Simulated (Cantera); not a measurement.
Reactions in the system N-O-V

Cantera with NASA thermochemical tables; ideal gases at 1 bar, condensed phases pure. Values are per mole of reaction as written; species without (g) are pure solids or liquids, kept so even where they would boil at 1 bar. VN, VO: taken at fixed stoichiometry.

V2O4 + NO(g) ⇌ N(g) + V2O5

```
T (K)  ΔH° (kJ)  ΔS° (J/K)  ΔG° (kJ)  log10 K  condensed phases
-----  --------  ---------  --------  -------  ----------------
1148      322.4       24.2     294.6   -13.40  V2O4(s), V2O5(l)
1248      323.5       25.2     292.1   -12.22  V2O4(s), V2O5(l)
1348      324.5       25.9     289.5   -11.22  V2O4(s), V2O5(l)
1448      325.1       26.4     286.9   -10.35  V2O4(s), V2O5(l)
1548      325.6       26.7     284.3    -9.59  V2O4(s), V2O5(l)
1648      325.8       26.8     281.6    -8.92  V2O4(s), V2O5(l)
1748      325.8       26.8     278.9    -8.33  V2O4(s), V2O5(l)
1848      212.5      -35.5     278.1    -7.86  V2O4(l), V2O5(l)
1948      208.7      -37.5     281.8    -7.56  V2O4(l), V2O5(l)
2048      204.8      -39.5     285.6    -7.29  V2O4(l), V2O5(l)
2148      200.9      -41.3     289.7    -7.04  V2O4(l), V2O5(l)
```

4 VO + V2O5 ⇌ 3 V2O3

```csv
T (K),ΔH° (kJ),ΔS° (J/K),ΔG° (kJ),log10 K,condensed phases
1148,-448.2,-65.1,-373.5,16.99,"VO(s), V2O5(l), V2O3(s)"
1248,-449.7,-66.3,-366.9,15.36,"VO(s), V2O5(l), V2O3(s)"
1348,-450.8,-67.2,-360.2,13.96,"VO(s), V2O5(l), V2O3(s)"
1448,-451.7,-67.8,-353.5,12.75,"VO(s), V2O5(l), V2O3(s)"
1548,-452.2,-68.2,-346.7,11.70,"VO(s), V2O5(l), V2O3(s)"
1648,-452.4,-68.3,-339.9,10.77,"VO(s), V2O5(l), V2O3(s)"
1748,-452.2,-68.1,-333.0,9.95,"VO(s), V2O5(l), V2O3(s)"
1848,-451.6,-67.8,-326.2,9.22,"VO(s), V2O5(l), V2O3(s)"
1948,-450.5,-67.3,-319.5,8.57,"VO(s), V2O5(l), V2O3(s)"
2048,-449.1,-66.6,-312.8,7.98,"VO(s), V2O5(l), V2O3(s)"
2148,-659.9,-168.8,-297.3,7.23,"VO(l), V2O5(l), V2O3(s)"
```

V2O5 + V2O3 ⇌ 2 V2O4

| T (K) | ΔH° (kJ) | ΔS° (J/K) | ΔG° (kJ) | log10 K | condensed phases |
|---|---|---|---|---|---|
| 1148 | -132.3 | -37.7 | -89.0 | 4.05 | V2O5(l), V2O3(s), V2O4(s) |
| 1248 | -132.7 | -38.1 | -85.2 | 3.57 | V2O5(l), V2O3(s), V2O4(s) |
| 1348 | -133.0 | -38.3 | -81.4 | 3.15 | V2O5(l), V2O3(s), V2O4(s) |
| 1448 | -133.2 | -38.4 | -77.6 | 2.80 | V2O5(l), V2O3(s), V2O4(s) |
| 1548 | -133.3 | -38.5 | -73.7 | 2.49 | V2O5(l), V2O3(s), V2O4(s) |
| 1648 | -133.3 | -38.5 | -69.9 | 2.21 | V2O5(l), V2O3(s), V2O4(s) |
| 1748 | -133.3 | -38.5 | -66.0 | 1.97 | V2O5(l), V2O3(s), V2O4(s) |
| 1848 | 93.1 | 86.1 | -66.0 | 1.87 | V2O5(l), V2O3(s), V2O4(l) |
| 1948 | 100.1 | 89.8 | -74.8 | 2.01 | V2O5(l), V2O3(s), V2O4(l) |
| 2048 | 106.7 | 93.1 | -84.0 | 2.14 | V2O5(l), V2O3(s), V2O4(l) |
| 2148 | 113.0 | 96.1 | -93.4 | 2.27 | V2O5(l), V2O3(s), V2O4(l) |

N2O(g) + V2O3 ⇌ 2 O2(g) + 2 VN

```json
[
 {"T (K)": "1148", "ΔH° (kJ)": "690.1", "ΔS° (J/K)": "147.2", "ΔG° (kJ)": "521.1", "log10 K": "-23.71"},
 {"T (K)": "1248", "ΔH° (kJ)": "688.4", "ΔS° (J/K)": "145.7", "ΔG° (kJ)": "506.5", "log10 K": "-21.20"},
 {"T (K)": "1348", "ΔH° (kJ)": "686.5", "ΔS° (J/K)": "144.3", "ΔG° (kJ)": "492.0", "log10 K": "-19.06"},
 {"T (K)": "1448", "ΔH° (kJ)": "684.5", "ΔS° (J/K)": "142.9", "ΔG° (kJ)": "477.6", "log10 K": "-17.23"},
 {"T (K)": "1548", "ΔH° (kJ)": "682.5", "ΔS° (J/K)": "141.5", "ΔG° (kJ)": "463.4", "log10 K": "-15.64"},
 {"T (K)": "1648", "ΔH° (kJ)": "680.3", "ΔS° (J/K)": "140.1", "ΔG° (kJ)": "449.3", "log10 K": "-14.24"},
 {"T (K)": "1748", "ΔH° (kJ)": "677.9", "ΔS° (J/K)": "138.8", "ΔG° (kJ)": "435.4", "log10 K": "-13.01"},
 {"T (K)": "1848", "ΔH° (kJ)": "675.5", "ΔS° (J/K)": "137.4", "ΔG° (kJ)": "421.6", "log10 K": "-11.92"},
 {"T (K)": "1948", "ΔH° (kJ)": "672.9", "ΔS° (J/K)": "136.1", "ΔG° (kJ)": "407.9", "log10 K": "-10.94"},
 {"T (K)": "2048", "ΔH° (kJ)": "670.2", "ΔS° (J/K)": "134.7", "ΔG° (kJ)": "394.3", "log10 K": "-10.06"},
 {"T (K)": "2148", "ΔH° (kJ)": "667.4", "ΔS° (J/K)": "133.3", "ΔG° (kJ)": "380.9", "log10 K": "-9.26"}
]
```
